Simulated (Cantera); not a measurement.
Standard-state values (1 bar) from the NASA 1993 polynomials, evaluated with Cantera. Values are per mole of reaction as written; species without (g) are pure solids or liquids, kept so even where they would boil at 1 bar.

4 CrN = 2 Cr2N + N2(g), with ΔH° = 218.0 kJ and ΔS° = 172.3 J/K at 300 K.

Q: How far is the shortcut ΔG° ≈ ΔH°(300 K) − T·ΔS°(300 K) from the full temperature-dependent value at 850, 1000, 1150, 1300, 1450, 1600, 1750, 1900 K?

A: 
| T (K) | shortcut (kJ) | full (kJ) | difference (kJ) | difference in log10 K |
|---|---|---|---|---|
| 850 | 71.6 | 78.9 | -7.3 | 0.45 |
| 1000 | 45.7 | 55.7 | -10.0 | 0.52 |
| 1150 | 19.9 | 32.6 | -12.8 | 0.58 |
| 1300 | -6.0 | 9.3 | -15.3 | 0.62 |
| 1450 | -31.8 | -14.1 | -17.7 | 0.64 |
| 1600 | -57.7 | -37.9 | -19.8 | 0.65 |
| 1750 | -83.5 | -61.9 | -21.7 | 0.65 |
| 1900 | -109.4 | -86.2 | -23.2 | 0.64 |
The shortcut ignores the heat-capacity change of the reaction.
